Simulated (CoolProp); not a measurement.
The fluid at 298.15 K and 3.36 MPa flows at 2.4 m/s in a round tube of 6 mm bore and 1.5 µm roughness, fully developed (64/Re and Nu = 3.66 if laminar; Colebrook and Gnielinski if turbulent). The same conditions are run with several fluids, on thermodynamics alone (safety and materials aside).

Model: reference Helmholtz-energy equation of state of each fluid (n-pentane: Thol 2019; R1234yf: Lemmon 2022; n-octane: Beckmüller 2019; R123: Younglove 1994; sulfur hexafluoride: Guder 2009), in CoolProp.

Question: Rank n-pentane, R1234yf, n-octane, R123, sulfur hexafluoride by Reynolds number, highest first.

Answer: sulfur hexafluoride (158000), R1234yf (103000), R123 (48700), n-pentane (47800), n-octane (19100)

```tsv
fluid	Darcy friction factor	pressure drop (Pa/m)	heat-transfer coefficient (W/(m² K))	mass flow (kg/h)
n-pentane	0.0220	6590	4750	153
R1234yf	0.0192	10200	4950	271
n-octane	0.0267	8990	3360	171
R123	0.0219	15500	3910	360
sulfur hexafluoride	0.0180	11900	5640	337
```

Transport values come from each fluid's own correlations; those of n-pentane, R1234yf are estimates that may be off by 10 % or more.
